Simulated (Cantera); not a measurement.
What does this Cantera script print?

```python
import numpy as np
import cantera as ct

gas_names = """
    C CF CF2 CF3 CF4 CH CHF3 CH2 CH2F2 CH3 CH3F CH4 C2 C2F2 C2F4 C2H C2HF C2H2,acetylene C2H2,vinylidene
    C2H3,vinyl C2H4 C2H5 C2H6 C3 C3H3,propargyl C3H4,allene C3H4,propyne C3H4,cyclo- C3H5,allyl
    C3H6,propylene C3H6,cyclo- C3H7,n-propyl C3H7,i-propyl C3H8 C4 C4H2 C4H4,1,3-cyclo- C4H6,butadiene
    C4H6,2-butyne C4H6,cyclo- C4H8,1-butene C4H8,cis2-buten C4H8,tr2-butene C4H8,isobutene C4H8,cyclo-
    C4H9,n-butyl C4H9,i-butyl C4H9,s-butyl C4H9,t-butyl C4H10,isobutane C4H10,n-butane C5 C5H6,1,3cyclo-
    C5H8,cyclo- C5H10,1-pentene C5H10,cyclo- C5H11,pentyl C5H11,t-pentyl C5H12,n-pentane C5H12,i-pentane
    CH3C(CH3)2CH3 C6H2 C6H5,phenyl C6H6 C6H10,cyclo- C6H12,1-hexene C6H12,cyclo- C6H13,n-hexyl
    C7H7,benzyl C7H8 C7H14,1-heptene C7H15,n-heptyl C7H16,n-heptane C8H8,styrene C8H10,ethylbenz
    C8H16,1-octene C8H17,n-octyl C8H18,isooctane C8H18,n-octane C9H19,n-nonyl C10H8,naphthale
    C10H21,n-decyl C12H9,o-bipheny C12H10,bipheny F F2 H HF H2 H2F2 H3F3 H4F4 H5F5 H6F6 H7F7 Si SiC SiC2
    SiC4H12 SiF SiF2 SiF3 SiF4 SiH SiHF3 SiH2 SiH2F2 SiH3 SiH3F SiH4 Si2 Si2C Si3
""".split()
cond_names = """
    C(gr) C6H6(L) C7H8(L) C8H18(L),n-octa Si(cr) Si(L) SiC(b)
""".split()


def load(file, names, dense=False):
    # The tables refer to 1 bar. Condensed volumes are neglected.
    table = {s.name: s for s in ct.Species.list_from_file(file)}
    out = []
    for n in names:
        d = dict(table[n].input_data)
        d["thermo"] = dict(d["thermo"], **{"reference-pressure": 1e5})
        if dense:
            d["equation-of-state"] = {"model": "constant-volume", "density": "1e6 g/cm^3"}
        out.append(ct.Species.from_dict(d))
    return out


gas = ct.Solution(thermo="ideal-gas", species=load("nasa_gas.yaml", gas_names))
cond = {s.name: ct.Solution(thermo="fixed-stoichiometry", species=[s], name=s.name)
        for s in load("nasa_condensed.yaml", cond_names, dense=True)}
atoms = {
    'c-C4F8': {'C': 4, 'F': 8},
    'Si': {'Si': 1},
    'H2': {'H': 2},
}
top_T = {'C(gr)': 4500, 'SiC(b)': 3050}  # K; cautious upper limits of use, not melting points


def equilibrate(T, P, feed):
    n = {}
    for name, mol in feed.items():
        for a, k in atoms[name].items():
            n[a] = n.get(a, 0.0) + k * mol
    gas.TPX = T, P, n
    mass = sum(n.values()) * gas.mean_molecular_weight
    gas.equilibrate("TP")
    valid = [c for c in cond.values() if c.min_temp <= T <= top_T.get(c.name, c.max_temp)]
    mix = ct.Mixture([(gas, mass / gas.mean_molecular_weight)] + [(c, 0.0) for c in valid])
    mix.T, mix.P = T, P
    mix.equilibrate("TP", solver="vcs", rtol=1e-11, max_steps=5000)
    return mix


results = []
feed = {'c-C4F8': 1, 'Si': 0.025, 'H2': 2.9}  # mol
P = 1.3  # Pa
for T in [1400, 1425, 1450, 1475, 1500, 1525, 1550, 1575]:
    mix = equilibrate(T, P, feed)
    results.append((T, P, feed, dict(zip(mix.species_names, mix.species_moles))))

top = {s: max(r[3][s] / sum(r[3][g] for g in gas_names) for r in results) for s in gas_names}
cols = sorted((s for s in top if top[s] > 1e-06), key=lambda s: -top[s])[:7]
seen = [c for c in cond_names if any(r[3].get(c, 0) > 1e-12 for r in results)]
print("log10 of partial pressures in bar; condensed amounts in mol")
print(f"{'T/K':>10s}" + "".join(f"{s[:9]:>10s}" for s in cols + seen))
for T, P, feed, n in results:
    ng = sum(n[g] for g in gas_names)
    print(f"{T:10.4g}" + "".join(f"{np.log10(max(n[s] / ng * P / 1e5, 1e-99)):10.3f}" for s in cols)
          + "".join(f"{n.get(c, 0):10.4g}" for c in seen))
```

Output:

```
log10 of partial pressures in bar; condensed amounts in mol
       T/K        HF       CF4         F       CF2      SiF4       CF3        CF     C(gr)
      1400    -4.926    -5.972    -7.985    -8.051    -7.291    -9.547   -12.188     3.474
      1425    -4.926    -5.974    -7.779    -7.869    -7.292    -9.400   -11.871     3.474
      1450    -4.926    -5.977    -7.579    -7.693    -7.292    -9.258   -11.565     3.473
      1475    -4.927    -5.981    -7.387    -7.525    -7.292    -9.123   -11.269     3.473
      1500    -4.928    -5.987    -7.202    -7.363    -7.293    -8.994   -10.985     3.472
      1525    -4.929    -5.995    -7.023    -7.208    -7.294    -8.871   -10.710     3.471
      1550    -4.930    -6.008    -6.851    -7.060    -7.296    -8.755   -10.445     3.471
      1575    -4.933    -6.025    -6.686    -6.919    -7.298    -8.647   -10.191      3.47
```

These are equilibrium values from Cantera (NASA tables, ideal gas, pure condensed phases), not measurements of a reactor. The feed counts by its element totals alone. Gases not in the tables: C2F6 and larger saturated fluorocarbons.
